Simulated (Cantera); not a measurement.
## Ignition delay

Mixture: 5.71 % C2H4, 14.3 % O2, 80.0 % N2, at 7500 Torr, adiabatic and at constant pressure. Ignition delay is the time to a rise of 400 K.

Detailed kinetics in Cantera: GRI-Mech 3.0 (53 species, 325 reactions). GRI-Mech 3.0 was tuned for natural gas; its chemistry of ethylene as a main component is partial and can be far from experiment.

```csv
T0 (K),delay (ms)
1173,2.26
1248,0.347
1323,0.0676
1398,0.0179
1473,0.00796
1548,0.00478
1623,0.00329
1698,0.00244
1773,0.00190
```

```
Quantity                                                Value
--------------------------------------------------  ---------
apparent activation energy between 1623 and 1773 K  87 kJ/mol
```
